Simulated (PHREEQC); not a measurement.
A made-up water analysis in mg/kgw, 45 °C, pH 6.52:

```csv
constituent,mg/kgw
Na,6070
K,860
Ca,442
Mg,2600
Cl,17100
S(6) as SO4,2820
Alkalinity as HCO3,43.3
B,0.82
Ba,2.75
Sr,75.2
```

Valence states are taken as typed.

All values are PHREEQC results (Pitzer model, pitzer.dat), not measurements.

```
quantity                     before     after
-------------------------  --------  --------
CO2 (mol/kgw)              0.000214  0.000106
MgCO3 (mol/kgw)             2.35e-6   4.64e-6
CO3-2 (mol/kgw)             1.31e-6   2.58e-6
MgOH+ (mol/kgw)             7.14e-7   1.42e-6
B(OH)4- (mol/kgw)           3.49e-7   6.92e-7
HSO4- (mol/kgw)             1.83e-7   9.17e-8
SI of Celestite (SrSO4)       +0.39     +0.39
SI of Gypsum (CaSO4:2H2O)     -0.64     -0.64
```

Problem. Name the change that produced these shifts.
A. S(6) from 2820 to 5640 mg/kgw
B. pH from 6.52 to 6.82 at the same alkalinity
C. pH from 6.52 to 5.52 at the same alkalinity

Solution. B, pH from 6.52 to 6.82 at the same alkalinity

No solid was allowed to form. Some of these states are supersaturated (in Barite, Celestite, for instance). At this temperature some constants are extrapolated from 25 °C, and those without enthalpy data are left unchanged.
